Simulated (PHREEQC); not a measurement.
0.05 mol of Quartz (SiO2) is brought to equilibrium with 1 kg of water holding 0.03 mol NaCl, at 25 °C, the pH being set by adding NaOH or HCl. O2 is buffered at 0.21 atm. No CO2 enters from the air. The run lets Quartz precipitate or redissolve, and no other solid.

The numbers come from PHREEQC with the ion-association model, phreeqc.dat.

```csv
pH,dissolved Si (mol/kgw),H3SiO4- (mol/kgw)
2,0.000103,1.86e-12
2.67,0.000104,8.54e-12
3.33,0.000104,[?]
4,0.000104,1.82e-10
4.67,0.000104,8.50e-10
5.33,0.000104,[?]
6,0.000104,[?]
6.67,0.000104,[?]
7.33,0.000104,3.88e-7
8,[?],1.82e-6
8.67,0.000112,[?]
9.33,[?],3.88e-5
10,0.000286,0.000182
```

Q: What belongs in the gaps?

A: 
- 3.33, H3SiO4- (mol/kgw): 3.89e-11
- 5.33, H3SiO4- (mol/kgw): 3.88e-9
- 6, H3SiO4- (mol/kgw): 1.82e-8
- 6.67, H3SiO4- (mol/kgw): 8.50e-8
- 8, dissolved Si (mol/kgw): 0.000106
- 8.67, H3SiO4- (mol/kgw): 8.50e-6
- 9.33, dissolved Si (mol/kgw): 0.000143
